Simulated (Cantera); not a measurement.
Cantera run, input and output.

```python
import numpy as np
import cantera as ct

gas = ct.Solution("gri30.yaml")
gas.TPX = 1150, 1000000, {'C2H4': 0.012, 'O2': 0.031, 'N2': 1}
reactor = ct.IdealGasConstPressureReactor(gas, energy="off", clone=False)
net = ct.ReactorNet([reactor])
net.rtol, net.atol = 1e-08, 1e-18
show = ['C2H4', 'O2', 'NO', 'CH2O', 'HCO']
times = np.geomspace(7e-05, 6, 12)

steps = ct.SolutionArray(gas, extra=["t"])
rows = []
print(f"{'t/s':>10s}{'T/K':>9s}{'P/Pa':>11s}" + "".join(f"{s:>11s}" for s in show))
for t in times:
    while net.time < t:
        t_next = net.step()
        steps.append(gas.state, t=t_next)
    rows.append([np.interp(t, steps.t, y) for y in (steps.T, steps.P, *steps(*show).X.T)])
    print(f"{t:10.3e}{rows[-1][0]:9.1f}{rows[-1][1]:11.4g}" + "".join(f"{x:11.3e}" for x in rows[-1][2:]))
rate = np.gradient(steps.T, steps.t)
print("integrator steps:", len(steps.t))
if steps.T.max() > steps.T[0] + 200:
    print(f"time of steepest temperature rise: {steps.t[rate.argmax()]:.4e} s")
gas.TPX = 1150, 1000000, {'C2H4': 0.012, 'O2': 0.031, 'N2': 1}
gas.equilibrate("TP")
print(f"equilibrium (TP): T = {gas.T:.1f} K  " + "  ".join(f"{s} {gas[s].X[0]:.3e}" for s in show))
```

Output:

```
       t/s      T/K       P/Pa       C2H4         O2         NO       CH2O        HCO
 7.000e-05   1150.0      1e+06  1.151e-02  2.972e-02  2.668e-23  1.242e-12  1.031e-15
 1.966e-04   1150.0      1e+06  1.151e-02  2.972e-02  9.917e-23  4.791e-12  1.565e-15
 5.521e-04   1150.0      1e+06  1.151e-02  2.972e-02  4.668e-22  2.328e-11  3.154e-15
 1.551e-03   1150.0      1e+06  1.151e-02  2.972e-02  3.587e-21  1.773e-10  1.254e-14
 4.354e-03   1150.0      1e+06  1.151e-02  2.972e-02  1.673e-19  8.017e-09  4.786e-13
 1.223e-02   1150.0      1e+06  1.180e-04  5.256e-03  8.540e-10  2.487e-05  8.330e-09
 3.434e-02   1150.0      1e+06  3.382e-08  1.467e-03  2.591e-09  4.985e-07  9.743e-10
 9.645e-02   1150.0      1e+06  5.245e-10  3.940e-05  5.348e-09  4.032e-09  7.711e-10
 2.709e-01   1150.0      1e+06  6.632e-10  8.499e-07  2.946e-09  2.547e-10  1.042e-10
 7.607e-01   1150.0      1e+06  6.559e-10  1.136e-07  1.582e-09  1.122e-10  2.598e-11
 2.136e+00   1150.0      1e+06  6.552e-10  1.723e-08  8.014e-10  9.168e-11  9.650e-12
 6.000e+00   1150.0      1e+06  6.672e-10  2.796e-09  3.753e-10  8.649e-11  2.595e-12
integrator steps: 3010
equilibrium (TP): T = 1150.0 K  C2H4 6.706e-17  O2 3.225e-17  NO 1.800e-12  CH2O 1.136e-10  HCO 7.910e-13
```

Detailed kinetics in Cantera: GRI-Mech 3.0 (53 species, 325 reactions). GRI-Mech 3.0 was tuned for natural gas; its chemistry of ethylene as a main component is partial and can be far from experiment. The temperature is held fixed by assumption; the heat of reaction is taken as removed at once.
